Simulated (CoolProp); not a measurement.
A single-stage vapour-compression cycle with the fluid: evaporating at 251.15 K (dew point), condensing at 273.15 K (bubble point), superheat 2 K, subcooling 0 K, compressor efficiency 0.9, no pressure losses. The same conditions are run with several fluids, on thermodynamics alone (safety and materials aside).

The numbers come from the reference Helmholtz-energy equation of state of each fluid (CF3OCH3 (HFE-143m): Akasaka 2012; 1-butene: Lemmon 2005; R245ca: Zhou 2016; C2F6 (R116): Lemmon 2006; R1233zd(E): Akasaka 2022; hydrogen chloride: Thol 2018) in CoolProp.

| fluid | cooling COP | pressure ratio | discharge temperature (K) | refrigerating effect (kJ/kg) | volumetric capacity (kJ/m³) |
|---|---|---|---|---|---|
| CF3OCH3 (HFE-143m) | 9.39 | [?] | 279.9 | 185 | 1000 |
| 1-butene | 9.56 | 2.45 | 282.2 | 362 | 521 |
| R245ca | 9.54 | 3.24 | 279.8 | [?] | 137 |
| C2F6 (R116) | 7.42 | [?] | [?] | [?] | 4900 |
| R1233zd(E) | 9.59 | 2.90 | 281.7 | 189 | 198 |
| hydrogen chloride | 8.72 | 1.86 | 304.0 | [?] | 9120 |

Q: Fill in the missing entries.

A: 
- CF3OCH3 (HFE-143m), pressure ratio: 2.37
- R245ca, refrigerating effect (kJ/kg): 203
- C2F6 (R116), pressure ratio: 1.87
- C2F6 (R116), discharge temperature (K): 276.5
- C2F6 (R116), refrigerating effect (kJ/kg): 59.4
- hydrogen chloride, refrigerating effect (kJ/kg): 317
